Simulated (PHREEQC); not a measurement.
PHREEQC input (ion-association model, wateq4f.dat):

```
SOLUTION 1
  temp 34
  units mmol/kgw
  pH 7 charge
  S(6) 17
  Ni 29
  Cl 24.36
  K 0.36
END
```

Output (species under 1e-12 mol/kgw left out):

```
Initial solution 1.

-----------------------------Solution composition------------------------------

	Elements           Molality       Moles

	Cl                2.436e-02   2.436e-02
	K                 3.600e-04   3.600e-04
	Ni                2.900e-02   2.900e-02
	S(6)              1.700e-02   1.700e-02

----------------------------Description of solution----------------------------

                                       pH  =   5.907      Charge balance
                                       pe  =   4.000
                        Activity of water  =   0.999
                 Ionic strength (mol/kgw)  =   7.498e-02
                       Mass of water (kg)  =   1.000e+00
                 Total alkalinity (eq/kg)  =   4.701e-15
                       Temperature (°C)  =  34.00
                  Electrical balance (eq)  =  -3.085e-11
 Percent error, 100*(Cat-|An|)/(Cat+|An|)  =  -0.00
                               Iterations  =   5
                                  Total H  = 1.110124e+02
                                  Total O  = 5.557422e+01

----------------------------Distribution of species----------------------------

                                               Log       Log       Log    mole V
   Species          Molality    Activity  Molality  Activity     Gamma  cm³/mol

   H+              1.484e-06   1.240e-06    -5.828    -5.907    -0.078      0.00
   OH-             1.981e-08   1.545e-08    -7.703    -7.811    -0.108     (0)
   H2O             5.551e+01   9.989e-01     1.744    -0.000     0.000     18.12
Cl            2.436e-02
   Cl-             2.380e-02   1.862e-02    -1.623    -1.730    -0.107     (0)
   NiCl+           5.025e-04   3.994e-04    -3.299    -3.399    -0.100     (0)
   NiCl2           2.654e-05   2.700e-05    -4.576    -4.569     0.007     (0)
K             3.600e-04
   K+              3.489e-04   2.729e-04    -3.457    -3.564    -0.107     (0)
   KSO4-           1.113e-05   8.939e-06    -4.953    -5.049    -0.095     (0)
Ni            2.900e-02
   Ni+2            2.140e-02   8.540e-03    -1.670    -2.069    -0.399     (0)
   NiSO4           7.063e-03   7.186e-03    -2.151    -2.143     0.007     (0)
   NiCl+           5.025e-04   3.994e-04    -3.299    -3.399    -0.100     (0)
   NiCl2           2.654e-05   2.700e-05    -4.576    -4.569     0.007     (0)
   Ni(SO4)2-2      3.591e-06   1.433e-06    -5.445    -5.844    -0.399     (0)
   NiOH+           2.209e-06   1.756e-06    -5.656    -5.756    -0.100     (0)
   Ni(OH)2         5.451e-10   5.546e-10    -9.263    -9.256     0.007     (0)
S(6)          1.700e-02
   SO4-2           9.918e-03   4.003e-03    -2.004    -2.398    -0.394     (0)
   NiSO4           7.063e-03   7.186e-03    -2.151    -2.143     0.007     (0)
   KSO4-           1.113e-05   8.939e-06    -4.953    -5.049    -0.095     (0)
   Ni(SO4)2-2      3.591e-06   1.433e-06    -5.445    -5.844    -0.399     (0)
   HSO4-           7.458e-07   5.912e-07    -6.127    -6.228    -0.101     (0)

------------------------------Saturation indices-------------------------------

  Phase               SI** log IAP   log K(307 K,   1 atm)

  Bunsenite        -2.19      9.74   11.94  NiO
  H2(g)           -19.81    -23.00   -3.19  H2
  H2O(g)           -1.28     -0.00    1.28  H2O
  Morenosite       -2.17     -4.47   -2.30  NiSO4:7H2O
  Ni(OH)2          -1.71      9.74   11.45  Ni(OH)2
  Ni4(OH)6SO4      -7.23     24.77   32.00  Ni4(OH)6SO4
  O2(g)           -40.61    -43.56   -2.95  O2
  Retgersite       -2.45     -4.47   -2.02  NiSO4:6H2O

**For a gas, SI = log10(fugacity). Fugacity = pressure * phi / 1 atm.
  For ideal gases, phi = 1.
```

This is a speciation only: nothing precipitates in the calculation. In wateq4f.dat the enthalpy of Ni(OH)2 has the wrong sign, so its saturation index can't be trusted away from 25 °C. Rows of some solids may be left out of the saturation table. The pe isn't typed and stays at its default of 4, so the indices of metals, sulfur and redox gases mean little. Solids whose constants lack an enthalpy keep their 25 °C log K in the table.
